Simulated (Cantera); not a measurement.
Thermodynamics of thermal oxidation and active oxidation of silicon, feed Si + CO2 + H2

A closed system holds: 1 mol Si, a varied amount of CO2, 15 mol H2, at 0.0263 Torr.

These are equilibrium values from Cantera (NASA tables, ideal gas, pure condensed phases), not measurements of a reactor. Candidate condensed phases: C, C6H6, C7H8, C8H18, H2O, Si, SiC, SiO2; 123 gas species. Mutual solubility and eutectic melting of coexisting phases are not modelled. Kinetics and transport are ignored.

Stable condensed phases:

```
T in K \ n(CO2) in mol
          0.1  0.2  0.3  0.4  0.5  0.6 0.69 0.79
   2023     A    A    A    A    A    A    A    A
   1998     A    A    A    A    A    A    A    A
   1973     A    A    A    A    A    A    A    A
   1948     A    A    A    A    A    A    A    A
   1923     A    A    A    A    A    A    A    A
   1898     A    A    A    A    A    A    A    A
   1873     A    A    A    A    A    A    A    A
   1848     A    A    A    A    A    A    A    A
   1823     B    A    A    A    A    A    A    A
   1798     B    B    B    B    A    A    A    A
   1773     B    B    B    B    B    B    A    A
   1748     C    B    B    B    B    B    B    B
   1723     C    B    B    B    B    B    B    B
   1698     C    C    B    B    B    B    B    B
```

A: gas only; B: SiC; C: Si + SiC.
